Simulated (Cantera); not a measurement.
A perfectly stirred reactor is fed with C2H4 : O2 : N2 = 0.016 : 0.034 : 1 (molar parts), equivalence ratio 1.4, at 8.10 bar; it is held at 1275 K, and followed from long to short residence time.

Detailed kinetics in Cantera: GRI-Mech 3.0 (53 species, 325 reactions). GRI-Mech 3.0 was tuned for natural gas; its chemistry of ethylene as a main component is partial and can be far from experiment. The temperature is held fixed by assumption; the heat of reaction is taken as removed at once.

### Question
What does this change do: temperature 1275 to 1150 K?

### Answer
```json
[
 {"quantity": "x(C2H4) at τ = 1.00 s", "before": "0.000365", "after": "0.000716"},
 {"quantity": "x(O2) at τ = 1.00 s", "before": "0.000480", "after": "0.000791"},
 {"quantity": "x(H2O2) at τ = 1.00 s", "before": "4.97e-9", "after": "4.47e-8"},
 {"quantity": "x(NO) at τ = 1.00 s", "before": "8.54e-10", "after": "2.13e-10"},
 {"quantity": "x(HCO) at τ = 1.00 s", "before": "1.14e-9", "after": "2.08e-9"},
 {"quantity": "x(C2H4) at τ = 68.0 ms", "before": "0.000698", "after": "0.00137"},
 {"quantity": "x(O2) at τ = 68.0 ms", "before": "0.00169", "after": "0.00294"},
 {"quantity": "x(H2O2) at τ = 68.0 ms", "before": "5.53e-8", "after": "1.07e-6"},
 {"quantity": "x(NO) at τ = 68.0 ms", "before": "4.33e-9", "after": "5.60e-10"},
 {"quantity": "x(HCO) at τ = 68.0 ms", "before": "1.31e-8", "after": "2.16e-8"}
]
```
